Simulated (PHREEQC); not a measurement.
PHREEQC input (ion-association model, phreeqc.dat):

```
SOLUTION 1
  temp 20
  units mol/kgw
  pH 7 charge
  Cl 0.474
  Ba 0.23
  Na 0.014
END
```

Output (species under 1e-12 mol/kgw left out):

```
Initial solution 1.

-----------------------------Solution composition------------------------------

	Elements           Molality       Moles

	Ba                2.300e-01   2.300e-01
	Cl                4.740e-01   4.740e-01
	Na                1.400e-02   1.400e-02

----------------------------Description of solution----------------------------

                                       pH  =   6.997      Charge balance
                                       pe  =   4.000
    Specific Conductance (µS/cm,  20°C)  = 34042
                        Density (g/cm³)  =   1.04037
                               Volume (L)  =   1.00802
                        Activity of water  =   0.988
                 Ionic strength (mol/kgw)  =   7.040e-01
                       Mass of water (kg)  =   1.000e+00
                 Total alkalinity (eq/kg)  =   3.859e-17
                       Temperature (°C)  =  20.00
                  Electrical balance (eq)  =   3.086e-15
 Percent error, 100*(Cat-|An|)/(Cat+|An|)  =   0.00
                               Iterations  =   4
                                  Total H  = 1.110124e+02
                                  Total O  = 5.550622e+01

----------------------------Distribution of species----------------------------

                                               Log       Log       Log    mole V
   Species          Molality    Activity  Molality  Activity     Gamma  cm³/mol

   H+              1.334e-07   1.007e-07    -6.875    -6.997    -0.122      0.00
   OH-             1.105e-07   6.713e-08    -6.957    -7.173    -0.216     -2.84
   H2O             5.551e+01   9.878e-01     1.744    -0.005     0.000     18.05
Ba            2.300e-01
   Ba+2            2.300e-01   4.582e-02    -0.638    -1.339    -0.701    -11.28
   BaOH+           2.298e-08   1.523e-08    -7.639    -7.817    -0.179     (0)
Cl            4.740e-01
   Cl-             4.740e-01   2.988e-01    -0.324    -0.525    -0.200     18.62
Na            1.400e-02
   Na+             1.400e-02   1.009e-02    -1.854    -1.996    -0.142     -0.72

------------------------------Saturation indices-------------------------------

  Phase               SI** log IAP   log K(293 K,   1 atm)

  H2(g)           -22.03    -25.12   -3.09  H2
  H2O(g)           -1.64     -0.01    1.63  H2O
  Halite           -4.09     -2.52    1.57  NaCl
  O2(g)           -40.93    -43.79   -2.85  O2

**For a gas, SI = log10(fugacity). Fugacity = pressure * phi / 1 atm.
  For ideal gases, phi = 1.
```

No solid was allowed to form. Ionic strength above about 0.7 mol/kgw puts this run outside the model's range. Rows of some solids may be left out of the saturation table. The pe isn't typed and stays at its default of 4, so the indices of metals, sulfur and redox gases mean little.
